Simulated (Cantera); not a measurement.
Source: NASA polynomial tables (part measured, part estimated), evaluated in Cantera. Values are per mole of reaction as written; species without (g) are pure solids or liquids, kept so even where they would boil at 1 bar. VO: taken at fixed stoichiometry.

2 OH(g) + V ⇌ H2O(g) + VO, with ΔH° = -752.3 kJ and ΔS° = -168.5 J/K at 300 K.

**Question.** How far is the shortcut ΔG° ≈ ΔH°(300 K) − T·ΔS°(300 K) from the full temperature-dependent value at 2625, 2650, 2675, 2700, 2725, 2750, 2775 K?

**Answer.** 
```
T (K)  shortcut (kJ)  full (kJ)  difference (kJ)  difference in log10 K  condensed phases
-----  -------------  ---------  ---------------  ---------------------  ----------------
2625          -309.9     -336.3             26.4                  -0.53       V(l), VO(l)
2650          -305.7     -332.8             27.1                  -0.54       V(l), VO(l)
2675          -301.4     -329.3             27.9                  -0.54       V(l), VO(l)
2700          -297.2     -325.8             28.6                  -0.55       V(l), VO(l)
2725          -293.0     -322.3             29.3                  -0.56       V(l), VO(l)
2750          -288.8     -318.8             30.0                  -0.57       V(l), VO(l)
2775          -284.6     -315.4             30.8                  -0.58       V(l), VO(l)
```
The shortcut ignores heat capacities and the phase changes listed.
